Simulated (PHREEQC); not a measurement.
PHREEQC input (ion-association model, phreeqc.dat):

```
SOLUTION 1
  temp 25
  units mg/L
  pH 3.96
  pe 8.7
  Na 40.6 charge
  K 3.74
  Ca 362
  Mg 81.7
  Cl 286
  S(6) 875 as SO4
  Pb 11.7
END
```

Output (species under 1e-10 mol/kgw left out):

```
Initial solution 1.

-----------------------------Solution composition------------------------------

	Elements           Molality       Moles

	Ca                9.047e-03   9.047e-03
	Cl                8.080e-03   8.080e-03
	K                 9.581e-05   9.581e-05
	Mg                3.366e-03   3.366e-03
	Na                1.125e-03   1.125e-03  Charge balance
	Pb                5.656e-05   5.656e-05
	S(6)              9.124e-03   9.124e-03

----------------------------Description of solution----------------------------

                                       pH  =   3.960
                                       pe  =   8.700
    Specific Conductance (µS/cm,  25°C)  = 2280
                        Density (g/cm³)  =   0.99860
                               Volume (L)  =   1.00305
                        Activity of water  =   1.000
                 Ionic strength (mol/kgw)  =   3.608e-02
                       Mass of water (kg)  =   1.000e+00
                 Total alkalinity (eq/kg)  =  -1.675e-04
                       Temperature (°C)  =  25.00
                  Electrical balance (eq)  =   4.528e-16
 Percent error, 100*(Cat-|An|)/(Cat+|An|)  =   0.00
                               Iterations  =   9
                                  Total H  = 1.110126e+02
                                  Total O  = 5.554271e+01

----------------------------Distribution of species----------------------------

                                               Log       Log       Log    mole V
   Species          Molality    Activity  Molality  Activity     Gamma  cm³/mol

   H+              1.265e-04   1.096e-04    -3.898    -3.960    -0.062      0.00
   OH-             1.108e-10   9.227e-11    -9.955   -10.035    -0.080     -3.92
   H2O             5.551e+01   9.995e-01     1.744    -0.000     0.000     18.07
Ca            9.047e-03
   Ca+2            7.064e-03   3.628e-03    -2.151    -2.440    -0.289    -17.70
   CaSO4           1.982e-03   1.998e-03    -2.703    -2.699     0.004      7.50
   CaHSO4+         1.715e-06   1.440e-06    -5.766    -5.842    -0.076     (0)
Cl            8.080e-03
   Cl-             8.076e-03   6.743e-03    -2.093    -2.171    -0.078     18.22
   PbCl+           4.390e-06   3.686e-06    -5.358    -5.433    -0.076      8.05
   PbCl2           3.907e-08   3.939e-08    -7.408    -7.405     0.004     34.97
   PbCl3-          2.513e-10   2.110e-10    -9.600    -9.676    -0.076     66.10
K             9.581e-05
   K+              9.380e-05   7.820e-05    -4.028    -4.107    -0.079      9.14
   KSO4-           2.011e-06   1.702e-06    -5.697    -5.769    -0.072     34.25
Mg            3.366e-03
   Mg+2            2.445e-03   1.279e-03    -2.612    -2.893    -0.281    -21.39
   MgSO4           9.213e-04   9.289e-04    -3.036    -3.032     0.004      5.84
Na            1.125e-03
   Na+             1.108e-03   9.339e-04    -2.955    -3.030    -0.074     -1.26
   NaSO4-          1.713e-05   1.450e-05    -4.766    -4.839    -0.072     15.14
Pb            5.656e-05
   Pb+2            2.763e-05   1.373e-05    -4.559    -4.862    -0.304    -15.10
   PbSO4           2.372e-05   2.392e-05    -4.625    -4.621     0.004     (0)
   PbCl+           4.390e-06   3.686e-06    -5.358    -5.433    -0.076      8.05
   Pb(SO4)2-2      7.823e-07   3.889e-07    -6.107    -6.410    -0.304     (0)
   PbCl2           3.907e-08   3.939e-08    -7.408    -7.405     0.004     34.97
   PbOH+           2.907e-09   2.441e-09    -8.537    -8.612    -0.076     (0)
   PbCl3-          2.513e-10   2.110e-10    -9.600    -9.676    -0.076     66.10
S(6)          9.124e-03
   SO4-2           6.135e-03   3.098e-03    -2.212    -2.509    -0.297     15.11
   CaSO4           1.982e-03   1.998e-03    -2.703    -2.699     0.004      7.50
   MgSO4           9.213e-04   9.289e-04    -3.036    -3.032     0.004      5.84
   HSO4-           3.933e-05   3.302e-05    -4.405    -4.481    -0.076     40.42
   PbSO4           2.372e-05   2.392e-05    -4.625    -4.621     0.004     (0)
   NaSO4-          1.713e-05   1.450e-05    -4.766    -4.839    -0.072     15.14
   KSO4-           2.011e-06   1.702e-06    -5.697    -5.769    -0.072     34.25
   CaHSO4+         1.715e-06   1.440e-06    -5.766    -5.842    -0.076     (0)
   Pb(SO4)2-2      7.823e-07   3.889e-07    -6.107    -6.410    -0.304     (0)

------------------------------Saturation indices-------------------------------

  Phase               SI** log IAP   log K(298 K,   1 atm)

  Anglesite         0.42     -7.37   -7.79  PbSO4
  Gypsum           -0.37     -4.95   -4.58  CaSO4:2H2O
  H2(g)           -25.37    -28.47   -3.10  H2
  H2O(g)           -1.50     -0.00    1.50  H2O
  Halite           -6.77     -5.20    1.57  NaCl
  O2(g)           -32.55    -35.44   -2.89  O2
  Pb(OH)2          -5.09      3.06    8.15  Pb(OH)2
  Sylvite          -7.18     -6.28    0.90  KCl

**For a gas, SI = log10(fugacity). Fugacity = pressure * phi / 1 atm.
  For ideal gases, phi = 1.
```

Precipitation was switched off in this run. Examples of supersaturated solids here: Anglesite. Others may be too. Rows of some solids may be left out of the saturation table.
